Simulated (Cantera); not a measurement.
Source: NASA polynomial tables (part measured, part estimated), evaluated in Cantera. Values are per mole of reaction as written; species without (g) are pure solids or liquids, kept so even where they would boil at 1 bar. TiC: taken at fixed stoichiometry.

TiC + TiCl₄(g) + 3 H(g) = 2 TiCl₂ + CH₃(g)

```tsv
T (K)	ΔH° (kJ)	ΔS° (J/K)	ΔG° (kJ)	log10 K
300	-590.8	-354.7	-484.4	84.34
500	-593.7	-362.0	-412.7	43.11
600	-594.8	-364.1	-376.3	32.76
700	…	…	…	…
800	…	…	…	…
900	-595.5	-365.3	-266.8	15.48
1000	…	…	…	…
```

Problem. Some entries are withheld; supply them.

Solution. 
- 700, ΔH° (kJ): -595.5
- 700, ΔS° (J/K): -365.2
- 700, ΔG° (kJ): -339.9
- 700, log10 K: 25.36
- 800, ΔH° (kJ): -595.8
- 800, ΔS° (J/K): -365.6
- 800, ΔG° (kJ): -303.3
- 800, log10 K: 19.81
- 1000, ΔH° (kJ): -594.8
- 1000, ΔS° (J/K): -364.5
- 1000, ΔG° (kJ): -230.3
- 1000, log10 K: 12.03
